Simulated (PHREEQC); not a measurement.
Part of a PHREEQC output (ion-association model, wateq4f.dat) (species under 1e-09 mol/kgw left out):

```
Initial solution 1.

-----------------------------Solution composition------------------------------

	Elements           Molality       Moles

	Al                2.902e-04   2.902e-04
	Ca                1.971e-03   1.971e-03
	Cl                4.062e-03   4.062e-03
	K                 9.437e-03   9.437e-03
	Mg                3.426e-03   3.426e-03
	Na                4.872e-03   4.872e-03
	S(6)              1.114e-02   1.114e-02

----------------------------Description of solution----------------------------

                                       pH  =   4.000
                                       pe  =  12.800
                        Activity of water  =   0.999
                 Ionic strength (mol/kgw)  =   3.395e-02
                       Mass of water (kg)  =   1.000e+00
                 Total alkalinity (eq/kg)  =  -1.637e-04
                       Temperature (°C)  =  25.00
                  Electrical balance (eq)  =  -2.010e-04
 Percent error, 100*(Cat-|An|)/(Cat+|An|)  =  -0.46
                               Iterations  =   7
                                  Total H  = 1.110126e+02
                                  Total O  = 5.555077e+01

----------------------------Distribution of species----------------------------

                                               Log       Log       Log    mole V
   Species          Molality    Activity  Molality  Activity     Gamma  cm³/mol

   H+              1.150e-04   1.000e-04    -3.939    -4.000    -0.061      0.00
   H2O             5.551e+01   9.994e-01     1.744    -0.000     0.000     18.07
Al            2.902e-04
   AlSO4+          2.126e-04   1.794e-04    -3.672    -3.746    -0.074     (0)
   Al+3            4.534e-05   1.285e-05    -4.344    -4.891    -0.548     (0)
   Al(SO4)2-       2.968e-05   2.504e-05    -4.528    -4.601    -0.074     (0)
   AlOH+2          2.449e-06   1.276e-06    -5.611    -5.894    -0.283     (0)
   Al(OH)2+        1.176e-07   9.993e-08    -6.929    -7.000    -0.071     (0)
   AlHSO4+2        3.149e-09   1.590e-09    -8.502    -8.798    -0.297     (0)
Ca            1.971e-03
   Ca+2            1.354e-03   7.057e-04    -2.868    -3.151    -0.283     (0)
   CaSO4           6.167e-04   6.215e-04    -3.210    -3.207     0.003     (0)
   CaHSO4+         4.319e-07   3.641e-07    -6.365    -6.439    -0.074     (0)
Cl            4.062e-03
   Cl-             4.062e-03   3.401e-03    -2.391    -2.468    -0.077     (0)
K             9.437e-03
   K+              9.157e-03   7.668e-03    -2.038    -2.115    -0.077     (0)
   KSO4-           2.800e-04   2.378e-04    -3.553    -3.624    -0.071     (0)
Mg            3.426e-03
   Mg+2            2.218e-03   1.177e-03    -2.654    -2.929    -0.275     (0)
   MgSO4           1.208e-03   1.218e-03    -2.918    -2.914     0.003     (0)
Na            4.872e-03
   Na+             4.767e-03   4.028e-03    -2.322    -2.395    -0.073     (0)
   NaSO4-          1.049e-04   8.911e-05    -3.979    -4.050    -0.071     (0)
S(6)          1.114e-02
   SO4-2           8.605e-03   4.414e-03    -2.065    -2.355    -0.290     (0)
   MgSO4           1.208e-03   1.218e-03    -2.918    -2.914     0.003     (0)
   CaSO4           6.167e-04   6.215e-04    -3.210    -3.207     0.003     (0)
   KSO4-           2.800e-04   2.378e-04    -3.553    -3.624    -0.071     (0)
   AlSO4+          2.126e-04   1.794e-04    -3.672    -3.746    -0.074     (0)
   NaSO4-          1.049e-04   8.911e-05    -3.979    -4.050    -0.071     (0)
   HSO4-           5.087e-05   4.291e-05    -4.294    -4.367    -0.074     (0)
   Al(SO4)2-       2.968e-05   2.504e-05    -4.528    -4.601    -0.074     (0)
   CaHSO4+         4.319e-07   3.641e-07    -6.365    -6.439    -0.074     (0)
   AlHSO4+2        3.149e-09   1.590e-09    -8.502    -8.798    -0.297     (0)

------------------------------Saturation indices-------------------------------

  Phase               SI** log IAP   log K(298 K,   1 atm)

  Al(OH)3(a)       -3.69      7.11   10.80  Al(OH)3
  AlumK            -6.55    -11.72   -5.17  KAl(SO4)2:12H2O
  Alunite           3.90      2.50   -1.40  KAl3(SO4)2(OH)6
  Basaluminite     -4.62     18.08   22.70  Al4(OH)10SO4
  Boehmite         -1.48      7.11    8.58  AlOOH
  Brucite         -11.77      5.07   16.84  Mg(OH)2
  Diaspore          0.23      7.11    6.88  AlOOH
  Epsomite         -3.15     -5.29   -2.14  MgSO4:7H2O
  Gibbsite         -1.00      7.11    8.11  Al(OH)3
  Gypsum           -0.93     -5.51   -4.58  CaSO4:2H2O
  H2(g)           -33.60    -36.75   -3.15  H2
  H2O(g)           -1.51     -0.00    1.51  H2O
  Halite           -6.45     -4.86    1.58  NaCl
  Jurbanite        -0.02     -3.25   -3.23  AlOHSO4
  Mirabilite       -6.03     -7.15   -1.11  Na2SO4:10H2O
  O2(g)           -15.99    -18.88   -2.89  O2
  Portlandite     -17.95      4.85   22.80  Ca(OH)2
  Thenardite       -6.97     -7.14   -0.18  Na2SO4

**For a gas, SI = log10(fugacity). Fugacity = pressure * phi / 1 atm.
  For ideal gases, phi = 1.
```

Q: What share of the Al does its main species hold, and what mean charge does dissolved Al carry?

A: AlSO4+ holds 73 % of the Al; over all its species the charge per Al is 1.12.

No solid was allowed to form. Species that the database lacks are ignored. Rows of some solids may be left out of the saturation table.
